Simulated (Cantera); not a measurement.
Input (Python, Cantera):

```python
import numpy as np
import cantera as ct

gas = ct.Solution("gri30.yaml")
gas.TP = 300, 101325
flame = ct.CounterflowDiffusionFlame(gas, width=0.02)
flame.fuel_inlet.X, flame.fuel_inlet.T = {'C2H6': 1}, 623
flame.oxidizer_inlet.X, flame.oxidizer_inlet.T = {'O2': 0.26, 'N2': 0.74}, 425
flame.set_refine_criteria(ratio=3, slope=0.12, curve=0.24, prune=0.03)
show = ['OH', 'H', 'NO', 'CO', 'C2H2']

rows = []
print(f"{'mdot':>8s}{'a_max':>10s}{'a_mean':>10s}{'Tmax/K':>9s}" + "".join(f"{s:>11s}" for s in show) + "   (peak mole fractions)")
for i, mdot in enumerate([0.25, 0.4, 0.62, 0.96, 1.5, 2.3, 3.7]):  # kg/m2/s on the oxidiser side
    flame.oxidizer_inlet.mdot, flame.fuel_inlet.mdot = mdot, 0.94 * mdot
    flame.solve(loglevel=0, auto=(i == 0))
    if flame.T.max() < max(623, 425) + 100:
        print(f"{mdot:8.3g}  no burning solution found from the previous one")
        break
    dT = np.abs(np.gradient(flame.T, flame.grid))
    rows.append([flame.strain_rate("max"), flame.strain_rate("mean"), flame.T.max(),
                 *(flame.X[gas.species_index(s)].max() for s in show), max(dT[0], dT[-1]) / dT.max()])
    print(f"{mdot:8.3g}{rows[-1][0]:10.1f}{rows[-1][1]:10.1f}{rows[-1][2]:9.1f}" + "".join(f"{x:11.3e}" for x in rows[-1][3:-1]))
```

Result:

```
    mdot     a_max    a_mean   Tmax/K         OH          H         NO         CO       C2H2   (peak mole fractions)
    0.25     225.2      35.0   2301.8  1.294e-02  6.159e-03  4.922e-04  9.499e-02  5.528e-02
     0.4     343.2      56.0   2266.8  1.294e-02  6.706e-03  4.289e-04  9.314e-02  5.307e-02
    0.62     509.7      86.8   2237.2  1.286e-02  7.218e-03  3.803e-04  9.142e-02  5.077e-02
    0.96     758.4     134.3   2211.5  1.275e-02  7.758e-03  3.376e-04  9.004e-02  4.844e-02
     1.5    1137.2     209.9   2184.3  1.252e-02  8.277e-03  2.921e-04  8.878e-02  4.588e-02
     2.3    1674.0     321.8   2154.3  1.209e-02  8.673e-03  2.439e-04  8.775e-02  4.285e-02
     3.7    2568.9     517.7   2115.6  1.139e-02  8.940e-03  1.870e-04  8.727e-02  3.877e-02
```

Detailed kinetics in Cantera: GRI-Mech 3.0 (53 species, 325 reactions). GRI-Mech 3.0 has no aromatics or soot, which form on the fuel side of real flames. The maximum strain rate includes the flame's own expansion and is several times the mean.
